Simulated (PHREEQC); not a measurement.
Part of a PHREEQC output (ion-association model, phreeqc.dat) (species under 1e-09 mol/kgw left out):

```
Initial solution 1.

-----------------------------Solution composition------------------------------

	Elements           Molality       Moles

	Cu(2)             2.800e-02   2.800e-02
	N(5)              3.800e-04   3.800e-04
	Na                1.260e-04   1.260e-04
	S(6)              2.806e-02   2.806e-02

----------------------------Description of solution----------------------------

                                       pH  =   3.893      Charge balance
                                       pe  =   4.000
    Specific Conductance (µS/cm,  60°C)  = 6248
                        Density (g/cm³)  =   0.98757
                               Volume (L)  =   1.01714
                        Activity of water  =   0.999
                 Ionic strength (mol/kgw)  =   6.602e-02
                       Mass of water (kg)  =   1.000e+00
                 Total alkalinity (eq/kg)  =  -3.800e-04
                       Temperature (°C)  =  60.00
                  Electrical balance (eq)  =  -8.164e-11
 Percent error, 100*(Cat-|An|)/(Cat+|An|)  =  -0.00
                               Iterations  =   7
                                  Total H  = 1.110128e+02
                                  Total O  = 5.561962e+01

----------------------------Distribution of species----------------------------

                                               Log       Log       Log    mole V
   Species          Molality    Activity  Molality  Activity     Gamma  cm³/mol

   H+              1.534e-04   1.278e-04    -3.814    -3.893    -0.079      0.00
   H2O             5.551e+01   9.992e-01     1.744    -0.000     0.000     18.32
Cu(2)         2.800e-02
   Cu+2            1.647e-02   7.024e-03    -1.783    -2.153    -0.370    -26.69
   CuSO4           1.151e-02   1.169e-02    -1.939    -1.932     0.007     15.99
   Cu2(OH)2+2      7.481e-06   2.957e-06    -5.126    -5.529    -0.403     (0)
   CuOH+           6.982e-07   5.490e-07    -6.156    -6.260    -0.104     (0)
   Cu(OH)2         8.830e-09   8.966e-09    -8.054    -8.047     0.007     (0)
N(5)          3.800e-04
   NO3-            3.800e-04   2.939e-04    -3.420    -3.532    -0.112     31.85
Na            1.260e-04
   Na+             1.212e-04   9.659e-05    -3.917    -4.015    -0.098      0.02
   NaSO4-          4.833e-06   3.876e-06    -5.316    -5.412    -0.096     13.68
S(6)          2.806e-02
   SO4-2           1.630e-02   6.565e-03    -1.788    -2.183    -0.395     17.18
   CuSO4           1.151e-02   1.169e-02    -1.939    -1.932     0.007     15.99
   HSO4-           2.423e-04   1.921e-04    -3.616    -3.716    -0.101     41.67
   NaSO4-          4.833e-06   3.876e-06    -5.316    -5.412    -0.096     13.68

------------------------------Saturation indices-------------------------------

  Phase               SI** log IAP   log K(333 K,   1 atm)

  H2(g)           -15.93    -19.07   -3.14  H2
  H2O(g)           -0.71     -0.00    0.71  H2O
  O2(g)           -41.06    -44.13   -3.06  O2

**For a gas, SI = log10(fugacity). Fugacity = pressure * phi / 1 atm.
  For ideal gases, phi = 1.
```

Task: What share of the Cu does its main species hold, and what mean charge does dissolved Cu carry?

Result: Cu+2 holds 59 % of the Cu; over all its species the charge per Cu is 1.18.

This is a speciation only: nothing precipitates in the calculation. At this temperature some constants are extrapolated from 25 °C, and those without enthalpy data are left unchanged. Rows of some solids may be left out of the saturation table. The pe isn't typed and stays at its default of 4, so the indices of metals, sulfur and redox gases mean little. Solids whose constants lack an enthalpy keep their 25 °C log K in the table.
